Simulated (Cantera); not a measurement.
## Dilute partial oxidation

An isothermal, constant-pressure homogeneous reactor starts with C2H4 : O2 : N2 = 0.025 : 0.0091 : 1 (molar parts), at 1598 K and 1000000 Pa.

Cantera simulation using GRI-Mech 3.0 (53 species, 325 reactions); the numbers are that mechanism's predictions, not measurements. GRI-Mech 3.0 was tuned for natural gas; its chemistry of ethylene as a main component is partial and can be far from experiment. GRI-Mech 3.0 stops at C3 and has no aromatics, soot or wall deposition, so with more carbon than oxygen in the feed, carbon stays in small species such as C2H2 where larger ones or solid carbon would form.

```tsv
t (s)	x C2H4	x O2	x CH3	x H2O	x CO2
0.000300	0.00279	0.000572	4.10e-5	0.00395	0.000416
0.000842	0.00111	0.000265	2.05e-5	0.00415	0.000445
0.00236	0.000493	0.000109	1.14e-5	0.00425	0.000467
0.00662	0.000371	2.53e-5	8.07e-6	0.00428	0.000490
0.0186	0.000368	9.64e-7	7.05e-6	0.00424	0.000522
0.0521	0.000376	1.25e-10	6.50e-6	0.00409	0.000583
0.146	0.000392	<1e-12	5.57e-6	0.00379	0.000651
0.410	0.000411	<1e-12	4.57e-6	0.00325	0.000609
1.15	0.000425	<1e-12	4.06e-6	0.00224	0.000431
3.23	0.000436	<1e-12	3.78e-6	0.000884	0.000176
9.06	0.000440	<1e-12	3.65e-6	8.28e-5	1.69e-5
25.4	0.000440	<1e-12	3.64e-6	1.94e-7	3.90e-8
71.3	0.000440	<1e-12	3.64e-6	7.70e-8	1.52e-8
200	0.000440	<1e-12	3.64e-6	9.05e-8	1.79e-8
```
x: mole fraction; the columns are a selection and need not sum to one.

Equilibrium at this temperature and pressure: C2H4 7.70e-5, O2 <1e-12, CH3 1.57e-6, H2O 8.79e-8, CO2 1.63e-8 (gas phase only).
